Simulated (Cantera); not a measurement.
Input (Python, Cantera) and output of one run.

```python
import numpy as np
import cantera as ct

gas_names = """
    C CH CH2 CH3 CH4 C2 C2H C2H2,acetylene C2H2,vinylidene C2H3,vinyl C2H4 C2H5 C2H6 C3 C3H3,propargyl
    C3H4,allene C3H4,propyne C3H4,cyclo- C3H5,allyl C3H6,propylene C3H6,cyclo- C3H7,n-propyl
    C3H7,i-propyl C3H8 C4 C4H2 C4H4,1,3-cyclo- C4H6,butadiene C4H6,2-butyne C4H6,cyclo- C4H8,1-butene
    C4H8,cis2-buten C4H8,tr2-butene C4H8,isobutene C4H8,cyclo- C4H9,n-butyl C4H9,i-butyl C4H9,s-butyl
    C4H9,t-butyl C4H10,isobutane C4H10,n-butane C5 C5H6,1,3cyclo- C5H8,cyclo- C5H10,1-pentene
    C5H10,cyclo- C5H11,pentyl C5H11,t-pentyl C5H12,n-pentane C5H12,i-pentane CH3C(CH3)2CH3 C6H2
    C6H5,phenyl C6H6 C6H10,cyclo- C6H12,1-hexene C6H12,cyclo- C6H13,n-hexyl C7H7,benzyl C7H8
    C7H14,1-heptene C7H15,n-heptyl C7H16,n-heptane C8H8,styrene C8H10,ethylbenz C8H16,1-octene
    C8H17,n-octyl C8H18,isooctane C8H18,n-octane C9H19,n-nonyl C10H8,naphthale C10H21,n-decyl
    C12H9,o-bipheny C12H10,bipheny H H2 Si SiC SiC2 SiC4H12 SiH SiH2 SiH3 SiH4 Si2 Si2C Si3
""".split()
cond_names = """
    C(gr) C6H6(L) C7H8(L) C8H18(L),n-octa Si(cr) Si(L) SiC(b)
""".split()


def load(file, names, dense=False):
    # The tables refer to 1 bar. Condensed volumes are neglected.
    table = {s.name: s for s in ct.Species.list_from_file(file)}
    out = []
    for n in names:
        d = dict(table[n].input_data)
        d["thermo"] = dict(d["thermo"], **{"reference-pressure": 1e5})
        if dense:
            d["equation-of-state"] = {"model": "constant-volume", "density": "1e6 g/cm^3"}
        out.append(ct.Species.from_dict(d))
    return out


gas = ct.Solution(thermo="ideal-gas", species=load("nasa_gas.yaml", gas_names))
cond = {s.name: ct.Solution(thermo="fixed-stoichiometry", species=[s], name=s.name)
        for s in load("nasa_condensed.yaml", cond_names, dense=True)}
atoms = {
    'Si(CH3)4': {'Si': 1, 'C': 4, 'H': 12},
    'C2H2': {'C': 2, 'H': 2},
    'H2': {'H': 2},
    'CH4': {'C': 1, 'H': 4},
}
top_T = {'C(gr)': 4500, 'SiC(b)': 3050}  # K; cautious upper limits of use, not melting points


def equilibrate(T, P, feed):
    n = {}
    for name, mol in feed.items():
        for a, k in atoms[name].items():
            n[a] = n.get(a, 0.0) + k * mol
    gas.TPX = T, P, n
    mass = sum(n.values()) * gas.mean_molecular_weight
    gas.equilibrate("TP")
    valid = [c for c in cond.values() if c.min_temp <= T <= top_T.get(c.name, c.max_temp)]
    mix = ct.Mixture([(gas, mass / gas.mean_molecular_weight)] + [(c, 0.0) for c in valid])
    mix.T, mix.P = T, P
    mix.equilibrate("TP", solver="vcs", rtol=1e-11, max_steps=5000)
    return mix


results = []
feed = {'Si(CH3)4': 1, 'C2H2': 0.15, 'H2': 1300, 'CH4': 1.8}  # mol
for P in [100, 320, 1000, 3200, 10000, 32000, 100000]:
    for T in [1750, 1800, 1850, 1900, 1950, 2000, 2050, 2100, 2150, 2200, 2250, 2300]:
        mix = equilibrate(T, P, feed)
        results.append((T, P, feed, dict(zip(mix.species_names, mix.species_moles))))

for T, P, feed, n in results:
    print(f"{T:7g} {P:10.4g}  " + (" + ".join(c for c in cond_names if n.get(c, 0) > 1e-12) or "gas only"))
```

Result:

```
   1750        100  C(gr) + SiC(b)
   1800        100  C(gr) + SiC(b)
   1850        100  C(gr) + SiC(b)
   1900        100  C(gr) + SiC(b)
   1950        100  C(gr)
   2000        100  C(gr)
   2050        100  C(gr)
   2100        100  C(gr)
   2150        100  C(gr)
   2200        100  gas only
   2250        100  gas only
   2300        100  gas only
   1750        320  C(gr) + SiC(b)
   1800        320  C(gr) + SiC(b)
   1850        320  C(gr) + SiC(b)
   1900        320  C(gr) + SiC(b)
   1950        320  C(gr) + SiC(b)
   2000        320  C(gr)
   2050        320  C(gr)
   2100        320  C(gr)
   2150        320  C(gr)
   2200        320  gas only
   2250        320  gas only
   2300        320  gas only
   1750       1000  C(gr) + SiC(b)
   1800       1000  C(gr) + SiC(b)
   1850       1000  C(gr) + SiC(b)
   1900       1000  C(gr) + SiC(b)
   1950       1000  C(gr) + SiC(b)
   2000       1000  C(gr) + SiC(b)
   2050       1000  C(gr) + SiC(b)
   2100       1000  C(gr)
   2150       1000  C(gr)
   2200       1000  gas only
   2250       1000  gas only
   2300       1000  gas only
   1750       3200  C(gr) + SiC(b)
   1800       3200  C(gr) + SiC(b)
   1850       3200  C(gr) + SiC(b)
   1900       3200  C(gr) + SiC(b)
   1950       3200  C(gr) + SiC(b)
   2000       3200  C(gr) + SiC(b)
   2050       3200  C(gr) + SiC(b)
   2100       3200  C(gr) + SiC(b)
   2150       3200  C(gr)
   2200       3200  gas only
   2250       3200  gas only
   2300       3200  gas only
   1750      1e+04  C(gr) + SiC(b)
   1800      1e+04  C(gr) + SiC(b)
   1850      1e+04  C(gr) + SiC(b)
   1900      1e+04  C(gr) + SiC(b)
   1950      1e+04  C(gr) + SiC(b)
   2000      1e+04  C(gr) + SiC(b)
   2050      1e+04  C(gr) + SiC(b)
   2100      1e+04  C(gr) + SiC(b)
   2150      1e+04  C(gr) + SiC(b)
   2200      1e+04  SiC(b)
   2250      1e+04  gas only
   2300      1e+04  gas only
   1750    3.2e+04  C(gr) + SiC(b)
   1800    3.2e+04  C(gr) + SiC(b)
   1850    3.2e+04  C(gr) + SiC(b)
   1900    3.2e+04  C(gr) + SiC(b)
   1950    3.2e+04  C(gr) + SiC(b)
   2000    3.2e+04  C(gr) + SiC(b)
   2050    3.2e+04  C(gr) + SiC(b)
   2100    3.2e+04  C(gr) + SiC(b)
   2150    3.2e+04  C(gr) + SiC(b)
   2200    3.2e+04  SiC(b)
   2250    3.2e+04  SiC(b)
   2300    3.2e+04  gas only
   1750      1e+05  C(gr) + SiC(b)
   1800      1e+05  C(gr) + SiC(b)
   1850      1e+05  C(gr) + SiC(b)
   1900      1e+05  C(gr) + SiC(b)
   1950      1e+05  C(gr) + SiC(b)
   2000      1e+05  C(gr) + SiC(b)
   2050      1e+05  C(gr) + SiC(b)
   2100      1e+05  C(gr) + SiC(b)
   2150      1e+05  SiC(b)
   2200      1e+05  SiC(b)
   2250      1e+05  SiC(b)
   2300      1e+05  SiC(b)
```

Cantera equilibrium calculation (NASA polynomials, part measured and part estimated; ideal gas, pure solids and liquids).
